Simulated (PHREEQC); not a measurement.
PHREEQC input (ion-association model, phreeqc.dat):

```
SOLUTION 1
  temp 25
  units mmol/kgw
  pH 7 charge
  F 8.4
  C(4) 1 CO2(g) -3.4
END
```

Output (species under 1e-08 mol/kgw left out):

```
Initial solution 1.

-----------------------------Solution composition------------------------------

	Elements           Molality       Moles

	C(4)              1.354e-05   1.354e-05  Equilibrium with CO2(g)
	F                 8.400e-03   8.400e-03

----------------------------Description of solution----------------------------

                                       pH  =   2.686      Charge balance
                                       pe  =   4.000
    Specific Conductance (µS/cm,  25°C)  = 841
                        Density (g/cm³)  =   0.99714
                               Volume (L)  =   1.00304
                        Activity of water  =   1.000
                 Ionic strength (mol/kgw)  =   2.161e-03
                       Mass of water (kg)  =   1.000e+00
                 Total alkalinity (eq/kg)  =  -8.400e-03
                       Total CO2 (mol/kg)  =   1.354e-05
                       Temperature (°C)  =  25.00
                  Electrical balance (eq)  =  -2.331e-17
 Percent error, 100*(Cat-|An|)/(Cat+|An|)  =  -0.00
                               Iterations  =   8
                                  Total H  = 1.110208e+02
                                  Total O  = 5.550624e+01

----------------------------Distribution of species----------------------------

                                               Log       Log       Log    mole V
   Species          Molality    Activity  Molality  Activity     Gamma  cm³/mol

   H+              2.161e-03   2.060e-03    -2.665    -2.686    -0.021      0.00
   H2O             5.551e+01   9.998e-01     1.744    -0.000     0.000     18.07
C(4)          1.354e-05
   CO2             1.354e-05   1.355e-05    -4.868    -4.868     0.000     34.43
F             8.400e-03
   HF              6.189e-03   6.192e-03    -2.208    -2.208     0.000     12.50
   F-              2.111e-03   2.004e-03    -2.676    -2.698    -0.023     -1.30
   HF2-            5.013e-05   4.762e-05    -4.300    -4.322    -0.022     22.07

------------------------------Saturation indices-------------------------------

  Phase               SI** log IAP   log K(298 K,   1 atm)

  CO2(g)           -3.40     -4.87   -1.47  CO2	 Pressure   0.0 atm, phi 1.000
  H2(g)           -13.42    -16.52   -3.10  H2
  H2O(g)           -1.50     -0.00    1.50  H2O
  O2(g)           -56.44    -59.34   -2.89  O2

**For a gas, SI = log10(fugacity). Fugacity = pressure * phi / 1 atm.
  For ideal gases, phi = 1.
```

Precipitation was switched off in this run. Rows of some solids may be left out of the saturation table. The pe isn't typed and stays at its default of 4, so the indices of metals, sulfur and redox gases mean little.
